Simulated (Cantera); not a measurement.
## Reactions in the system Cl-H-N-Ti

Cantera with NASA thermochemical tables; ideal gases at 1 bar, condensed phases pure. Values are per mole of reaction as written; species without (g) are pure solids or liquids, kept so even where they would boil at 1 bar.

6 NH4Cl + 2 Ti = 3 H2(g) + 2 TiCl3(g) + 6 NH3(g)

```json
[
 {"T (K)": "398", "ΔH° (kJ)": "517.2", "ΔS° (J/K)": "1505.8", "ΔG° (kJ)": "-82.1", "log10 K": "10.77"},
 {"T (K)": "423", "ΔH° (kJ)": "512.2", "ΔS° (J/K)": "1493.5", "ΔG° (kJ)": "-119.6", "log10 K": "14.77"},
 {"T (K)": "448", "ΔH° (kJ)": "506.7", "ΔS° (J/K)": "1480.9", "ΔG° (kJ)": "-156.8", "log10 K": "18.28"},
 {"T (K)": "473", "ΔH° (kJ)": "479.5", "ΔS° (J/K)": "1421.5", "ΔG° (kJ)": "-192.9", "log10 K": "21.30"},
 {"T (K)": "498", "ΔH° (kJ)": "477.3", "ΔS° (J/K)": "1416.9", "ΔG° (kJ)": "-228.4", "log10 K": "23.95"},
 {"T (K)": "523", "ΔH° (kJ)": "474.8", "ΔS° (J/K)": "1412.0", "ΔG° (kJ)": "-263.7", "log10 K": "26.34"},
 {"T (K)": "548", "ΔH° (kJ)": "472.0", "ΔS° (J/K)": "1406.9", "ΔG° (kJ)": "-299.0", "log10 K": "28.50"},
 {"T (K)": "573", "ΔH° (kJ)": "468.9", "ΔS° (J/K)": "1401.4", "ΔG° (kJ)": "-334.1", "log10 K": "30.45"},
 {"T (K)": "598", "ΔH° (kJ)": "465.6", "ΔS° (J/K)": "1395.7", "ΔG° (kJ)": "-369.0", "log10 K": "32.23"},
 {"T (K)": "623", "ΔH° (kJ)": "462.0", "ΔS° (J/K)": "1389.8", "ΔG° (kJ)": "-403.9", "log10 K": "33.86"}
]
```
